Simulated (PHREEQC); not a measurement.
Consider water at 20 °C with 0.084 mol NaHCO3, 4.4e-05 mol NaOH and 0.028 mol NaCl per kg of water. Closed to the air; pH follows from the charge balance.

The numbers come from PHREEQC with the ion-association model, wateq4f.dat.

Problem. Give the saturation index SI = log(IAP/K) of Halite (NaCl), Natron (Na2CO3:10H2O), Nahcolite (NaHCO3), before anything precipitates. Which could form?

Solution. Halite -4.32; Natron -4.17; Nahcolite -1.69. All of them are undersaturated. (pH 8.07.)
